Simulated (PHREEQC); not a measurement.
Part of a PHREEQC output (ion-association model, phreeqc.dat) (species under 1e-09 mol/kgw left out):

```
Initial solution 1.

-----------------------------Solution composition------------------------------

	Elements           Molality       Moles

	F                 8.910e-02   8.910e-02
	Na                8.800e-02   8.800e-02

----------------------------Description of solution----------------------------

                                       pH  =   5.072      Charge balance
                                       pe  =   4.000
    Specific Conductance (µS/cm,  25°C)  = 7537
                        Density (g/cm³)  =   1.00090
                               Volume (L)  =   1.00281
                        Activity of water  =   0.997
                 Ionic strength (mol/kgw)  =   8.549e-02
                       Mass of water (kg)  =   1.000e+00
                 Total alkalinity (eq/kg)  =  -1.100e-03
                       Temperature (°C)  =  25.00
                  Electrical balance (eq)  =  -1.487e-13
 Percent error, 100*(Cat-|An|)/(Cat+|An|)  =  -0.00
                               Iterations  =   5
                                  Total H  = 1.110135e+02
                                  Total O  = 5.550622e+01

----------------------------Distribution of species----------------------------

                                               Log       Log       Log    mole V
   Species          Molality    Activity  Molality  Activity     Gamma  cm³/mol

   H+              1.019e-05   8.478e-06    -4.992    -5.072    -0.080      0.00
   OH-             1.539e-09   1.190e-09    -8.813    -8.924    -0.112     -3.77
   H2O             5.551e+01   9.970e-01     1.744    -0.001     0.000     18.07
F             8.910e-02
   F-              8.522e-02   6.591e-02    -1.069    -1.181    -0.112     -1.07
   NaF             2.524e-03   2.574e-03    -2.598    -2.589     0.009      7.26
   HF              8.216e-04   8.380e-04    -3.085    -3.077     0.009     12.50
   HF2-            2.682e-04   2.119e-04    -3.572    -3.674    -0.102     22.31
Na            8.800e-02
   Na+             8.548e-02   6.788e-02    -1.068    -1.168    -0.100     -1.12
   NaF             2.524e-03   2.574e-03    -2.598    -2.589     0.009      7.26

------------------------------Saturation indices-------------------------------

  Phase               SI** log IAP   log K(298 K,   1 atm)

  H2(g)           -18.19    -21.29   -3.10  H2
  H2O(g)           -1.50     -0.00    1.50  H2O
  O2(g)           -46.90    -49.80   -2.89  O2

**For a gas, SI = log10(fugacity). Fugacity = pressure * phi / 1 atm.
  For ideal gases, phi = 1.
```

Question: What share of the Na does its main species hold, and what mean charge does dissolved Na carry?

Answer: Na+ holds 97 % of the Na; over all its species the charge per Na is 0.97.

Precipitation was switched off in this run. Species that the database lacks are ignored. Rows of some solids may be left out of the saturation table. The pe isn't typed and stays at its default of 4, so the indices of metals, sulfur and redox gases mean little.
